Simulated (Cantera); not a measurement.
# FeS₂ + O₂ + N₂ (roasting and sulfation)

Charge: 1 mol FeS₂, 0.49 mol O₂, 5.9 mol N₂.

These are equilibrium values from Cantera (NASA tables, ideal gas, pure condensed phases), not measurements of a reactor. Candidate condensed phases: Fe, FeO, FeS, FeSO₄, FeS₂, Fe₂O₃, Fe₂(SO₄)₃, Fe₃O₄, S; 19 gas species. Metal and sulfide melt together well below either melting point, which pure phases cannot show. Mutual solubility and eutectic melting of coexisting phases are not modelled. The tables' stoichiometric FeO is somewhat more stable than real wüstite, so its field is too wide. FeO, FeS: taken at fixed stoichiometry. Equilibrium is a limit: real reactors are often held back by kinetics, nucleation or transport.

Stable condensed phases:

```
T in K \ P in Pa
            1000    2100    4600    9800   21000   45000   96000  200000  440000  940000 2000000
   1450        A       A       A       A       B       B       B       B       B       B       B
   1375        A       A       B       B       B       B       B       B       B       B       B
   1300        B       B       B       B       B       B       B       B       B       B       B
   1225        B       B       B       B       B       B       B       B       B       B       B
   1150        B       B       B       B       B       B       B       B       B       B       B
   1075        B       B       B       B       B       B       B       B       B       B       B
   1000        B       B       B       B       B       B       B       B       B       B       C
    925        B       B       B       B       B       B       C       C       C       C       C
    850        B       B       C       C       C       C       D       E       E       E       E
    775        C       E       E       E       E       E       E       E       E       E       E
    700        E       E       E       E       E       E       E       E       E       F       G
```

A: FeO + FeS; B: FeS; C: FeS + FeS₂; D: FeS + FeS₂ + Fe₃O₄; E: FeS₂ + Fe₃O₄; F: FeS₂ + Fe₂O₃ + Fe₃O₄; G: FeS₂ + Fe₂O₃.
